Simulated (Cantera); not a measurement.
Input: 1 mol TEOS, 0.15 mol NO, a varied amount of N2, held at 38.0 Pa.

These are equilibrium values from Cantera (NASA tables, ideal gas, pure condensed phases), not measurements of a reactor. Candidate condensed phases: C, C6H6, C7H8, C8H18, H2O, Si, SiC, SiO2, Si2N2O, Si3N4; 151 gas species. The feed counts by its element totals alone. The numbers say what is thermodynamically allowed, not how fast it happens.

Stable condensed phases, one row left out:

```
T in K \ n(N2) in mol
         2.7 3.7 4.9 6.5 8.8  12  16  21  28  38  50  67
   1800    A   A   A   A   A   A   A   A   A   A   A   A
   1700    A   A   A   A   A   A   A   A   A   A   A   A
   1600    A   A   A   A   A   A   A   A   A   A   A   A
   1500    A   A   A   A   A   A   A   A   A   A   A   A
   1300    B   B   B   B   B   B   B   B   B   B   B   B
   1200    B   B   B   B   B   B   B   B   B   B   B   B
   1100    B   B   B   B   B   B   B   B   B   B   B   B
   1000    C   C   C   C   C   C   C   C   D   D   B   B
    900    C   C   C   C   C   C   C   C   C   C   C   C
    800    C   C   C   C   C   C   C   C   C   C   C   C
    700    C   C   C   C   C   C   C   C   C   C   C   C
    600    C   C   C   C   C   C   C   C   C   C   C   C
    500    C   C   C   C   C   C   C   C   C   C   C   C
```

A: C + SiC; B: C + Si2N2O; C: C + SiO2; D: C + SiO2 + Si2N2O.

**Question.** Give the row for 1400 K.

**Answer.** 2.7: C + SiC; 3.7: C + SiC; 4.9: C + SiC; 6.5: C + SiC; 8.8: C + SiC; 12: C + SiC; 16: C + SiC; 21: C + SiC; 28: C + SiC; 38: C + SiC; 50: C + SiC; 67: C + SiC.
